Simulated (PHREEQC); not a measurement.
PHREEQC input (ion-association model, phreeqc.dat):

```
SOLUTION 1
  temp 30
  units mol/kgw
  pH 7 charge
  F 0.005108
  Na 0.00032
  Si 9.8e-05
  N(-3) 0.000196
  S(6) 0.12
END
```

Output (species under 1e-10 mol/kgw left out):

```
Initial solution 1.

-----------------------------Solution composition------------------------------

	Elements           Molality       Moles

	F                 5.108e-03   5.108e-03
	N(-3)             1.960e-04   1.960e-04
	Na                3.200e-04   3.200e-04
	S(6)              1.200e-01   1.200e-01
	Si                9.800e-05   9.800e-05

----------------------------Description of solution----------------------------

                                       pH  =   0.950      Charge balance
                                       pe  =   4.000
    Specific Conductance (µS/cm,  30°C)  = 50456
                        Density (g/cm³)  =   1.00299
                               Volume (L)  =   1.00887
                        Activity of water  =   0.995
                 Ionic strength (mol/kgw)  =   1.596e-01
                       Mass of water (kg)  =   1.000e+00
                 Total alkalinity (eq/kg)  =  -2.446e-01
                       Temperature (°C)  =  30.00
                  Electrical balance (eq)  =  -9.484e-17
 Percent error, 100*(Cat-|An|)/(Cat+|An|)  =  -0.00
                               Iterations  =  18
                                  Total H  = 1.112581e+02
                                  Total O  = 5.598653e+01

----------------------------Distribution of species----------------------------

                                               Log       Log       Log    mole V
   Species          Molality    Activity  Molality  Activity     Gamma  cm³/mol

   H+              1.393e-01   1.122e-01    -0.856    -0.950    -0.094      0.00
   H2O             5.551e+01   9.955e-01     1.744    -0.002     0.000     18.09
F             5.108e-03
   HF              4.955e-03   5.140e-03    -2.305    -2.289     0.016     12.71
   F-              3.858e-05   2.790e-05    -4.414    -4.554    -0.141     -0.92
   SiF6-2          1.883e-05   6.011e-06    -4.725    -5.221    -0.496     44.28
   HF2-            7.557e-07   5.703e-07    -6.122    -6.244    -0.122     22.62
   NaF             3.634e-09   3.770e-09    -8.440    -8.424     0.016      7.44
N(-3)         1.960e-04
   NH4+            1.825e-04   1.278e-04    -3.739    -3.893    -0.155     18.36
   NH4SO4-         1.354e-05   1.022e-05    -4.868    -4.991    -0.122     39.64
Na            3.200e-04
   Na+             3.101e-04   2.348e-04    -3.509    -3.629    -0.121     -0.76
   NaSO4-          9.939e-06   7.537e-06    -5.003    -5.123    -0.120     16.97
   NaF             3.634e-09   3.770e-09    -8.440    -8.424     0.016      7.44
S(6)          1.200e-01
   HSO4-           1.002e-01   7.565e-02    -0.999    -1.121    -0.122     40.92
   SO4-2           1.973e-02   6.207e-03    -1.705    -2.207    -0.502     16.52
   NH4SO4-         1.354e-05   1.022e-05    -4.868    -4.991    -0.122     39.64
   NaSO4-          9.939e-06   7.537e-06    -5.003    -5.123    -0.120     16.97
Si            9.800e-05
   H4SiO4          7.917e-05   8.213e-05    -4.101    -4.085     0.016     51.69
   SiF6-2          1.883e-05   6.011e-06    -4.725    -5.221    -0.496     44.28

------------------------------Saturation indices-------------------------------

  Phase               SI** log IAP   log K(303 K,   1 atm)

  Chalcedony       -0.59     -4.08   -3.49  SiO2
  H2(g)            -9.96    -13.07   -3.11  H2
  H2O(g)           -1.38     -0.00    1.38  H2O
  NH3(g)          -13.73    -12.04    1.69  NH3
  O2(g)           -61.73    -64.65   -2.93  O2
  Quartz           -0.17     -4.08   -3.91  SiO2
  SiO2(a)          -1.41     -4.08   -2.67  SiO2

**For a gas, SI = log10(fugacity). Fugacity = pressure * phi / 1 atm.
  For ideal gases, phi = 1.
```

Precipitation was switched off in this run. SiF6-2 is the database's only silicon fluoride. Rows of some solids may be left out of the saturation table. The pe isn't typed and stays at its default of 4, so the indices of metals, sulfur and redox gases mean little.
